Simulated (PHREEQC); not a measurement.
0.26 mol of Pyrite (FeS2) reacts with 1 kg of water holding 0.017 mol Na2SO4 at 25 °C by the database's rate law, with log area 0 (m² per mol), exponents 0.67, 0.5 (O2) and -0.11 (H+). O2 is buffered at 0.21 atm. CO2 from the air is kept out. The run lets Goethite precipitate or redissolve, and no other solid.

Computed with PHREEQC (ion-association model, phreeqc.dat).

```tsv
time (s)	pH	dissolved Fe (mol/kgw)	dissolved S (mol/kgw)	Goethite (mol)
125000	4.63	6.98e-12	0.0170	1.20e-5
250000	4.36	1.50e-11	0.0170	2.24e-5
375000	4.20	2.49e-11	0.0171	3.23e-5
500000	4.09	3.71e-11	0.0171	4.19e-5
625000	4.00	5.18e-11	0.0171	5.12e-5
750000	3.93	6.95e-11	0.0171	[?]
875000	3.87	[?]	0.0171	[?]
1000000	3.81	1.15e-10	0.0172	7.82e-5
1120000	3.77	1.43e-10	0.0172	8.70e-5
1250000	3.73	[?]	0.0172	9.57e-5
1380000	3.69	2.11e-10	0.0172	0.000104
1500000	3.66	[?]	0.0172	[?]
1620000	3.62	2.98e-10	0.0172	0.000121
1750000	3.60	3.48e-10	0.0173	0.000130
1880000	3.57	4.04e-10	0.0173	0.000138
2000000	3.54	4.65e-10	0.0173	0.000146
```

Question: Fill in the missing entries.

Answer: 
- 750000, Goethite (mol): 6.04e-5
- 875000, dissolved Fe (mol/kgw): 9.03e-11
- 875000, Goethite (mol): 6.94e-5
- 1250000, dissolved Fe (mol/kgw): 1.75e-10
- 1500000, dissolved Fe (mol/kgw): 2.52e-10
- 1500000, Goethite (mol): 0.000113
